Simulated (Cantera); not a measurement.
Input (Python, Cantera) and output of one run.

```python
import numpy as np
import cantera as ct

gas_names = """
    C CN CO CO2 C2 CCN CNC C2N2 C2O C3 C3O2 C4 C4N2 C5 N NCO NO NO2 NO3 N2 N2O O O2 O3 Si SiC SiC2 SiN
    SiO SiO2 Si2 Si2C Si2N Si3
""".split()
cond_names = """
    C(gr) Si(cr) Si(L) SiC(b) SiO2(Lqz) SiO2(hqz) SiO2(L) Si2N2O(s) Si3N4(a)
""".split()


# ... load() reads the species with a 1 bar reference pressure and builds the phases ...
atoms = {
    'SiC': {'Si': 1, 'C': 1},
    'CO2': {'C': 1, 'O': 2},
    'N2': {'N': 2},
}
top_T = {'C(gr)': 4500, 'SiC(b)': 3050, 'Si2N2O(s)': 2100, 'Si3N4(a)': 2400}  # K; cautious upper limits of use, not melting points


# ... equilibrate(T, P, feed) seeds the gas with the atoms and calls Mixture.equilibrate('TP', solver="vcs", rtol=1e-11, max_steps=5000) ...
results = []
feed = {'SiC': 1, 'CO2': 0.093, 'N2': 540}  # mol
P = 680  # Pa
for T in [1723, 1773, 1823, 1873, 1923, 1973, 2023, 2073, 2123, 2173]:
    mix = equilibrate(T, P, feed)
    results.append((T, P, feed, dict(zip(mix.species_names, mix.species_moles))))
    x = sorted(zip(gas.X, gas.species_names), reverse=True)
    print(f"T = {T:g} K  P = {P:g} Pa  gas = {mix.phase_moles(0):.4g} mol")
    print("   x: " + "  ".join(f"{s} {v:.3e}" for v, s in x if v > 0.0001))
    print("   condensed (mol): " + ("  ".join(f"{mix.phase(i).name} {mix.phase_moles(i):.4g}"
          for i in range(1, mix.n_phases) if mix.phase_moles(i) > 1e-12) or "none"))
```

It prints:

```
T = 1723 K  P = 680 Pa  gas = 540.2 mol
   x: N2 9.996e-01  CO 2.686e-04
   condensed (mol): SiC(b) 0.9478
T = 1773 K  P = 680 Pa  gas = 540.2 mol
   x: N2 9.996e-01  CO 2.816e-04
   condensed (mol): SiC(b) 0.9406
T = 1823 K  P = 680 Pa  gas = 540.2 mol
   x: N2 9.996e-01  CO 3.026e-04
   condensed (mol): SiC(b) 0.9289
T = 1873 K  P = 680 Pa  gas = 540.3 mol
   x: N2 9.995e-01  CO 3.250e-04  Si 1.273e-04
   condensed (mol): SiC(b) 0.9158
T = 1923 K  P = 680 Pa  gas = 540.3 mol
   x: N2 9.995e-01  CO 3.381e-04  Si 1.560e-04
   condensed (mol): SiC(b) 0.9054
T = 1973 K  P = 680 Pa  gas = 540.3 mol
   x: N2 9.994e-01  CO 3.413e-04  Si 2.299e-04
   condensed (mol): C(gr) 0.0322  SiC(b) 0.8602
T = 2023 K  P = 680 Pa  gas = 540.5 mol
   x: N2 9.991e-01  Si 4.990e-04  CO 3.408e-04
   condensed (mol): C(gr) 0.1753  SiC(b) 0.6931
T = 2073 K  P = 680 Pa  gas = 540.8 mol
   x: N2 9.985e-01  Si 1.043e-03  CO 3.402e-04
   condensed (mol): C(gr) 0.4632  SiC(b) 0.3471
T = 2123 K  P = 680 Pa  gas = 541.2 mol
   x: N2 9.978e-01  Si 1.592e-03  CO 3.406e-04  SiC2 1.129e-04
   condensed (mol): C(gr) 0.7347
T = 2173 K  P = 680 Pa  gas = 541.2 mol
   x: N2 9.978e-01  Si 1.611e-03  CO 3.419e-04  SiC2 1.395e-04
   condensed (mol): C(gr) 0.6999
```

These are equilibrium values from Cantera (NASA tables, ideal gas, pure condensed phases), not measurements of a reactor. The tables' values for SiN are old estimates; treat these amounts as uncertain.
